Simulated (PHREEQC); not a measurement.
Solution (25 °C): 0.0025 mol/kgw NaAsO2, 0.082 mol/kgw H3PO4 and 0.0002 mol/kgw ZnSO4. Closed to the air; pH follows from the charge balance.

The numbers come from PHREEQC with the ion-association model, wateq4f.dat.

Question: The ionic strength comes out as 0.0247 mol/kgw. What activity coefficients do SO4-2, Na+, H+, Zn+2, HSO4- get?

Answer: SO4-2 0.55, Na+ 0.86, H+ 0.88, Zn+2 0.57, HSO4- 0.86.

Precipitation was switched off in this run. Complexes and solids missing from the database can't appear. H3PO4, which wateq4f.dat lacks, is added to it with the constant of phreeqc.dat. The database has no phosphate complexes of Zn.
